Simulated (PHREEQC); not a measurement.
Predominance of Mn at 25 °C: total Mn 2e-06 mol/kgw, in an inert sodium salt; pH is set by adding NaOH or an inert acid, and the ionic strength runs from 0.010 to 0.41 mol/kgw over the map. No CO2 enters from the air. The second axis is log10 of total C(4) in mol/kgw; Mn is present as Mn(2), closed to oxygen. Only these solids could form: Rhodochrosite, Pyrochroite.  Each point names the form that holds most of the Mn.

All values are PHREEQC results (ion-association model, wateq4f.dat), not measurements.

```
log total C(4) | pH from 2 to 12 in steps of 0.62
    -1 | 1 1 1 1 1 1 1 5 5 2 2 2 2 2 2 2 2
  -1.5 | 1 1 1 1 1 1 1 1 1 6 2 2 2 2 2 2 2
    -2 | 1 1 1 1 1 1 1 1 1 1 2 2 2 2 2 2 3
  -2.5 | 1 1 1 1 1 1 1 1 1 1 2 2 2 2 2 2 3
    -3 | 1 1 1 1 1 1 1 1 1 1 1 2 2 2 2 2 3
  -3.5 | 1 1 1 1 1 1 1 1 1 1 1 1 2 2 2 3 3
    -4 | 1 1 1 1 1 1 1 1 1 1 1 1 1 2 2 3 3
  -4.5 | 1 1 1 1 1 1 1 1 1 1 1 1 1 1 4 3 3
    -5 | 1 1 1 1 1 1 1 1 1 1 1 1 1 1 4 3 3
  -5.5 | 1 1 1 1 1 1 1 1 1 1 1 1 1 1 4 3 3
    -6 | 1 1 1 1 1 1 1 1 1 1 1 1 1 1 4 3 3
  -6.5 | 1 1 1 1 1 1 1 1 1 1 1 1 1 1 4 3 3
    -7 | 1 1 1 1 1 1 1 1 1 1 1 1 1 1 4 3 3
```

Key: 1 = Mn+2, 2 = Rhodochrosite (solid), 3 = Pyrochroite (solid), 4 = MnOH+, 5 = MnHCO3+, 6 = MnCO3 (aq).

Phases and species missing from the database can't appear, and slow reactions may keep a real system off this map.
